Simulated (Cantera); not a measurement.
What does this Cantera script print?

```python
import numpy as np
import cantera as ct

gas_names = """
    N NO NO2 NO3 N2 N2O O O2 O3 Si SiN SiO SiO2 Si2 Si2N Si3
""".split()
cond_names = """
    Si(cr) Si(L) SiO2(Lqz) SiO2(hqz) SiO2(L) Si2N2O(s) Si3N4(a)
""".split()


# ... load() reads the species with a 1 bar reference pressure and builds the phases ...
atoms = {
    'Si': {'Si': 1},
    'N2O': {'N': 2, 'O': 1},
    'N2': {'N': 2},
}
top_T = {'Si2N2O(s)': 2100, 'Si3N4(a)': 2400}  # K; cautious upper limits of use, not melting points


# ... equilibrate(T, P, feed) seeds the gas with the atoms and calls Mixture.equilibrate('TP', solver="vcs", rtol=1e-11, max_steps=5000) ...
results = []
P = 10000  # Pa
for T in [1048, 1148, 1248, 1348, 1448, 1548, 1648, 1748, 1848, 1948, 2048, 2148]:
    for m in [0.51, 0.65, 0.83, 1.1, 1.4, 1.8, 2.2, 2.9]:
        feed = {'Si': 1, 'N2O': m, 'N2': 31}  # mol
        mix = equilibrate(T, P, feed)
        results.append((T, P, feed, dict(zip(mix.species_names, mix.species_moles))))

for T, P, feed, n in results:
    print(f"{T:7g} {feed['N2O']:10.4g}  " + (" + ".join(c for c in cond_names if n.get(c, 0) > 1e-12) or "gas only"))
```

Output:

```
   1048       0.51  SiO2(hqz) + Si2N2O(s)
   1048       0.65  SiO2(hqz) + Si2N2O(s)
   1048       0.83  SiO2(hqz) + Si2N2O(s)
   1048        1.1  SiO2(hqz) + Si2N2O(s)
   1048        1.4  SiO2(hqz) + Si2N2O(s)
   1048        1.8  SiO2(hqz) + Si2N2O(s)
   1048        2.2  SiO2(hqz)
   1048        2.9  SiO2(hqz)
   1148       0.51  SiO2(hqz) + Si2N2O(s)
   1148       0.65  SiO2(hqz) + Si2N2O(s)
   1148       0.83  SiO2(hqz) + Si2N2O(s)
   1148        1.1  SiO2(hqz) + Si2N2O(s)
   1148        1.4  SiO2(hqz) + Si2N2O(s)
   1148        1.8  SiO2(hqz) + Si2N2O(s)
   1148        2.2  SiO2(hqz)
   1148        2.9  SiO2(hqz)
   1248       0.51  SiO2(hqz) + Si2N2O(s)
   1248       0.65  SiO2(hqz) + Si2N2O(s)
   1248       0.83  SiO2(hqz) + Si2N2O(s)
   1248        1.1  SiO2(hqz) + Si2N2O(s)
   1248        1.4  SiO2(hqz) + Si2N2O(s)
   1248        1.8  SiO2(hqz) + Si2N2O(s)
   1248        2.2  SiO2(hqz)
   1248        2.9  SiO2(hqz)
   1348       0.51  SiO2(hqz) + Si2N2O(s)
   1348       0.65  SiO2(hqz) + Si2N2O(s)
   1348       0.83  SiO2(hqz) + Si2N2O(s)
   1348        1.1  SiO2(hqz) + Si2N2O(s)
   1348        1.4  SiO2(hqz) + Si2N2O(s)
   1348        1.8  SiO2(hqz) + Si2N2O(s)
   1348        2.2  SiO2(hqz)
   1348        2.9  SiO2(hqz)
   1448       0.51  SiO2(hqz) + Si2N2O(s)
   1448       0.65  SiO2(hqz) + Si2N2O(s)
   1448       0.83  SiO2(hqz) + Si2N2O(s)
   1448        1.1  SiO2(hqz) + Si2N2O(s)
   1448        1.4  SiO2(hqz) + Si2N2O(s)
   1448        1.8  SiO2(hqz) + Si2N2O(s)
   1448        2.2  SiO2(hqz)
   1448        2.9  SiO2(hqz)
   1548       0.51  SiO2(hqz) + Si2N2O(s)
   1548       0.65  SiO2(hqz) + Si2N2O(s)
   1548       0.83  SiO2(hqz) + Si2N2O(s)
   1548        1.1  SiO2(hqz) + Si2N2O(s)
   1548        1.4  SiO2(hqz) + Si2N2O(s)
   1548        1.8  SiO2(hqz) + Si2N2O(s)
   1548        2.2  SiO2(hqz)
   1548        2.9  SiO2(hqz)
   1648       0.51  Si2N2O(s)
   1648       0.65  SiO2(hqz) + Si2N2O(s)
   1648       0.83  SiO2(hqz) + Si2N2O(s)
   1648        1.1  SiO2(hqz) + Si2N2O(s)
   1648        1.4  SiO2(hqz) + Si2N2O(s)
   1648        1.8  SiO2(hqz) + Si2N2O(s)
   1648        2.2  SiO2(hqz)
   1648        2.9  SiO2(hqz)
   1748       0.51  Si2N2O(s)
   1748       0.65  Si2N2O(s)
   1748       0.83  SiO2(L) + Si2N2O(s)
   1748        1.1  SiO2(L) + Si2N2O(s)
   1748        1.4  SiO2(L) + Si2N2O(s)
   1748        1.8  SiO2(L)
   1748        2.2  SiO2(L)
   1748        2.9  SiO2(L)
   1848       0.51  Si2N2O(s) + Si3N4(a)
   1848       0.65  Si2N2O(s)
   1848       0.83  Si2N2O(s)
   1848        1.1  SiO2(L)
   1848        1.4  SiO2(L)
   1848        1.8  SiO2(L)
   1848        2.2  SiO2(L)
   1848        2.9  SiO2(L)
   1948       0.51  Si3N4(a)
   1948       0.65  Si3N4(a)
   1948       0.83  Si3N4(a)
   1948        1.1  SiO2(L)
   1948        1.4  SiO2(L)
   1948        1.8  SiO2(L)
   1948        2.2  SiO2(L)
   1948        2.9  SiO2(L)
   2048       0.51  Si(L)
   2048       0.65  Si(L)
   2048       0.83  Si(L)
   2048        1.1  SiO2(L)
   2048        1.4  SiO2(L)
   2048        1.8  SiO2(L)
   2048        2.2  SiO2(L)
   2048        2.9  SiO2(L)
   2148       0.51  Si(L)
   2148       0.65  Si(L)
   2148       0.83  Si(L)
   2148        1.1  SiO2(L)
   2148        1.4  SiO2(L)
   2148        1.8  SiO2(L)
   2148        2.2  SiO2(L)
   2148        2.9  SiO2(L)
```

These are equilibrium values from Cantera (NASA tables, ideal gas, pure condensed phases), not measurements of a reactor. Mutual solubility and eutectic melting of coexisting phases are not modelled. The tables hold silica as quartz up to 1696 K and as liquid above; real silica turns to tridymite and cristobalite and melts near 1996 K.
